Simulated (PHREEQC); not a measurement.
Part of a PHREEQC output (ion-association model, phreeqc.dat) (species under 1e-09 mol/kgw left out):

```
Initial solution 1.

-----------------------------Solution composition------------------------------

	Elements           Molality       Moles

	Cl                1.970e-02   1.970e-02
	N(-3)             2.860e-03   2.860e-03
	Na                1.700e-02   1.700e-02

----------------------------Description of solution----------------------------

                                       pH  =   7.784      Charge balance
                                       pe  =   4.000
    Specific Conductance (µS/cm,  35°C)  = 2868
                        Density (g/cm³)  =   0.99477
                               Volume (L)  =   1.00641
                        Activity of water  =   0.999
                 Ionic strength (mol/kgw)  =   1.970e-02
                       Mass of water (kg)  =   1.000e+00
                 Total alkalinity (eq/kg)  =   1.600e-04
                       Temperature (°C)  =  35.00
                  Electrical balance (eq)  =  -1.081e-14
 Percent error, 100*(Cat-|An|)/(Cat+|An|)  =  -0.00
                               Iterations  =   7
                                  Total H  = 1.110237e+02
                                  Total O  = 5.550622e+01

----------------------------Distribution of species----------------------------

                                               Log       Log       Log    mole V
   Species          Molality    Activity  Molality  Activity     Gamma  cm³/mol

   OH-             1.467e-06   1.270e-06    -5.834    -5.896    -0.063     -3.71
   H+              1.853e-08   1.646e-08    -7.732    -7.784    -0.051      0.00
   H2O             5.551e+01   9.993e-01     1.744    -0.000     0.000     18.12
Cl            1.970e-02
   Cl-             1.970e-02   1.708e-02    -1.706    -1.768    -0.062     18.37
N(-3)         2.860e-03
   NH4+            2.701e-03   2.324e-03    -2.568    -2.634    -0.065     18.28
   NH3             1.586e-04   1.593e-04    -3.800    -3.798     0.002     24.72
Na            1.700e-02
   Na+             1.700e-02   1.482e-02    -1.770    -1.829    -0.060     -0.87

------------------------------Saturation indices-------------------------------

  Phase               SI** log IAP   log K(308 K,   1 atm)

  H2(g)           -23.64    -26.76   -3.12  H2
  H2O(g)           -1.26     -0.00    1.26  H2O
  Halite           -5.17     -3.60    1.58  NaCl
  NH3(g)           -5.39     -3.80    1.60  NH3
  O2(g)           -32.78    -35.74   -2.96  O2

**For a gas, SI = log10(fugacity). Fugacity = pressure * phi / 1 atm.
  For ideal gases, phi = 1.
```

Task: What share of the N does its main species hold, and what mean charge does dissolved N carry?

Result: NH4+ holds 94 % of the N; over all its species the charge per N is 0.94.

Precipitation was switched off in this run. Complexes and solids missing from the database can't appear. Rows of some solids may be left out of the saturation table. The pe isn't typed and stays at its default of 4, so the indices of metals, sulfur and redox gases mean little. Solids whose constants lack an enthalpy keep their 25 °C log K in the table.
